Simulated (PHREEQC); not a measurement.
PHREEQC input (ion-association model, phreeqc.dat):

```
SOLUTION 1
  temp 69
  units mol/kgw
  pH 7 charge
  N(5) 0.084
  K 0.002
END
```

Output (species under 1e-10 mol/kgw left out):

```
Initial solution 1.

-----------------------------Solution composition------------------------------

	Elements           Molality       Moles

	K                 2.000e-03   2.000e-03
	N(5)              8.400e-02   8.400e-02

----------------------------Description of solution----------------------------

                                       pH  =   1.172      Charge balance
                                       pe  =   4.000
    Specific Conductance (µS/cm,  69°C)  = 62966
                        Density (g/cm³)  =   0.98097
                               Volume (L)  =   1.02488
                        Activity of water  =   0.997
                 Ionic strength (mol/kgw)  =   8.400e-02
                       Mass of water (kg)  =   1.000e+00
                 Total alkalinity (eq/kg)  =  -8.200e-02
                       Temperature (°C)  =  69.00
                  Electrical balance (eq)  =   1.354e-12
 Percent error, 100*(Cat-|An|)/(Cat+|An|)  =   0.00
                               Iterations  =   7
                                  Total H  = 1.110944e+02
                                  Total O  = 5.575822e+01

----------------------------Distribution of species----------------------------

                                               Log       Log       Log    mole V
   Species          Molality    Activity  Molality  Activity     Gamma  cm³/mol

   H+              8.200e-02   6.727e-02    -1.086    -1.172    -0.086      0.00
   H2O             5.551e+01   9.971e-01     1.744    -0.001     0.000     18.42
K             2.000e-03
   K+              2.000e-03   1.520e-03    -2.699    -2.818    -0.119     10.11
N(5)          8.400e-02
   NO3-            8.400e-02   6.301e-02    -1.076    -1.201    -0.125     32.19

------------------------------Saturation indices-------------------------------

  Phase               SI** log IAP   log K(342 K,   1 atm)

  H2(g)           -10.52    -13.66   -3.14  H2
  H2O(g)           -0.53     -0.00    0.53  H2O
  O2(g)           -49.60    -52.69   -3.09  O2

**For a gas, SI = log10(fugacity). Fugacity = pressure * phi / 1 atm.
  For ideal gases, phi = 1.
```

No solid was allowed to form. Away from 25 °C the constants follow the database's enthalpies or fits; those with neither stay at their 25 °C values. Rows of some solids may be left out of the saturation table. The pe isn't typed and stays at its default of 4, so the indices of metals, sulfur and redox gases mean little. Solids whose constants lack an enthalpy keep their 25 °C log K in the table.
